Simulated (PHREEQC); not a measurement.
Consider water at 65 °C with 0.13 mmol/kgw BaCl2, 0.55 mmol/kgw Na2SO4 and 1.7 mmol/kgw MgSO4. Closed to the air; pH follows from the charge balance.

The numbers come from PHREEQC with the Pitzer model, pitzer.dat.

**Question.** The ionic strength comes out as 0.00884 mol/kgw. What activity coefficients do Na+, SO4-2, Mg+2, Ba+2, Cl- get?

**Answer.** Na+ 0.90, SO4-2 0.61, Mg+2 0.60, Ba+2 0.65, Cl- 0.90. Single-ion values are on the MacInnes scale.

No solid was allowed to form. The solution is supersaturated, for example in Barite, so a real one may precipitate; this is no full list. Constants without temperature data keep their 25 °C values here.
